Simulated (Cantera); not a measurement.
**Adiabatic ignition**

An adiabatic, constant-volume homogeneous reactor starts with C₂H₄ : O₂ : N₂ = 1 : 5.56 : 20.9 (molar parts), equivalence ratio 0.54, at 1225 K and 100000 Pa.

Detailed kinetics in Cantera: GRI-Mech 3.0 (53 species, 325 reactions). GRI-Mech 3.0 was tuned for natural gas; its chemistry of ethylene as a main component is partial and can be far from experiment.

| t (s) | T (K) | P (bar) | x C₂H₄ | x O₂ | x O | x NO₂ | x H₂O | x HCO |
|---|---|---|---|---|---|---|---|---|
| 4.00e-6 | 1225 | 1.00 | 0.0364 | 0.202 | <1e-12 | <1e-12 | <1e-12 | <1e-12 |
| 1.43e-5 | 1225 | 1.00 | 0.0364 | 0.202 | 1.45e-12 | <1e-12 | 1.19e-11 | <1e-12 |
| 5.14e-5 | 1225 | 1.00 | 0.0364 | 0.202 | 3.21e-11 | <1e-12 | 6.05e-10 | 3.83e-12 |
| 0.000184 | 1225 | 1.00 | 0.0364 | 0.202 | 1.14e-6 | <1e-12 | 2.01e-5 | 1.39e-7 |
| 0.000659 | 2608 | 2.15 | <1e-12 | 0.0917 | 0.00504 | 1.27e-6 | 0.0646 | 2.48e-9 |
| 0.00236 | 2598 | 2.14 | <1e-12 | 0.0889 | 0.00474 | 5.59e-6 | 0.0649 | 2.31e-9 |
| 0.00847 | 2585 | 2.13 | <1e-12 | 0.0853 | 0.00438 | 1.13e-5 | 0.0652 | 2.11e-9 |
| 0.0303 | 2583 | 2.13 | <1e-12 | 0.0846 | 0.00431 | 1.24e-5 | 0.0653 | 2.07e-9 |
| 0.109 | 2583 | 2.13 | <1e-12 | 0.0846 | 0.00431 | 1.24e-5 | 0.0653 | 2.07e-9 |
| 0.389 | 2583 | 2.13 | <1e-12 | 0.0846 | 0.00431 | 1.24e-5 | 0.0653 | 2.07e-9 |
| 1.40 | 2583 | 2.13 | <1e-12 | 0.0846 | 0.00431 | 1.24e-5 | 0.0653 | 2.07e-9 |
| 5.00 | 2583 | 2.13 | <1e-12 | 0.0846 | 0.00431 | 1.24e-5 | 0.0653 | 2.07e-9 |
x: mole fraction; the columns are a selection and need not sum to one.

```yaml
time_of_steepest_temperature_rise: 0.240 ms
temperature at 5.00 s: 2583 K
equilibrium_temperature: 2583 K
x(C₂H₄) at 5.00 s: <1e-12 (gas-phase equilibrium <1e-12)
x(O₂) at 5.00 s: 0.0846 (gas-phase equilibrium 0.0846)
x(O) at 5.00 s: 0.00431 (gas-phase equilibrium 0.00431)
```
